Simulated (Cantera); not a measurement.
# Oxide etching and cleaning by halides: MgO + Cl2

A closed system holds: 1 mol MgO, 8.4 mol Cl2.

These are equilibrium values from Cantera (NASA tables, ideal gas, pure condensed phases), not measurements of a reactor. Candidate condensed phases: Mg, MgCl2, MgO; 11 gas species. Mutual solubility and eutectic melting of coexisting phases are not modelled. Kinetics and transport are ignored.

Stable condensed phases:

```
T in K \ P in Pa
              1    3.6     13     46    170    600   2200   7700  28000 100000
   1850       A      A      A      A      A      A      A      A      A      A
   1700       A      A      A      A      A      A      A      A      A      A
   1550       A      A      A      A      A      A      A      A      A      A
   1400       A      A      A      A      A      A      A      A      A      A
   1250       A      A      A      A      A      A      A      B      C      D
   1100       A      A      A      B      B      B      B      B      C      D
    950       B      B      B      B      B      B      C      C      C      D
    800       B      B      B      C      C      C      C      C      D      D
    650       C      C      C      C      C      C      D      D      D      D
```

A: gas only; B: MgO; C: MgCl2 + MgO; D: MgCl2.
